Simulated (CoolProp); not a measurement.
A single-stage vapour-compression cycle with the fluid: evaporating at 294.15 K (dew point), condensing at 316.15 K (bubble point), superheat 10 K, subcooling 8 K, compressor efficiency 0.9, no pressure losses. The same conditions are run with several fluids, on thermodynamics alone (safety and materials aside).

Model: reference Helmholtz-energy equation of state of each fluid (R245fa: Akasaka 2015; 1-butene: Lemmon 2005; hydrogen chloride: Thol 2018; R1234yf: Lemmon 2022; propane: Lemmon 2009; R227EA: Lemmon 2016), in CoolProp.

```tsv
fluid	cooling COP	pressure ratio	discharge temperature (K)	refrigerating effect (kJ/kg)	volumetric capacity (kJ/m³)
R245fa	11.7	2.16	324.7	184	1300
1-butene	11.6	1.89	327.2	349	2190
hydrogen chloride	8.76	1.61	348.5	242	21600
R1234yf	11.2	1.80	325.1	139	4430
propane	11.1	1.71	329.0	324	5670
R227EA	11.4	1.90	321.1	106	3210
```
